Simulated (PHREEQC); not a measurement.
A solution holds 0.018 mol Na2HAsO4, 0.3 mol H2SO4 and 0.007 mol CuSO4 per kg of water, at 25 °C. Closed to the air; pH follows from the charge balance.

Equilibrium calculation in PHREEQC: ion-association model, wateq4f.dat.

| quantity | before | after |
|---|---|---|
| pH | 0.64 | 0.98 |
| ionic strength (mol/kgw) | 0.382 | 0.454 |
| HSO4- (mol/kgw) | 0.268 | 0.230 |
| SO4-2 (mol/kgw) | 0.0359 | 0.0711 |
| Na+ (mol/kgw) | 0.0346 | 0.0334 |
| H3AsO4 (mol/kgw) | 0.0174 | 0.0168 |
| SI of Chalcanthite (CuSO4:5H2O) | -2.34 | -2.19 |
| SI of Mirabilite (Na2SO4:10H2O) | -4.23 | -4.02 |

Which change was made?
(A) temperature from 25 to 40 °C
(B) temperature from 25 to 45 °C
(C) 0.2 mol/kgw (CH3)4NF added
(D) Na2HAsO4 from 0.018 to 0.036 mol/kgw
(E) temperature from 25 to 85 °C

C, 0.2 mol/kgw (CH3)4NF added

Precipitation was switched off in this run. (CH3)4N+ isn't in the database: it is added as a free cation with an ion size of 4 Å. wateq4f.dat counts part of the HF as a dimer, H2F2, which phreeqc.dat doesn't know; its constant is uncertain. The database has no arsenate complexes of Cu.
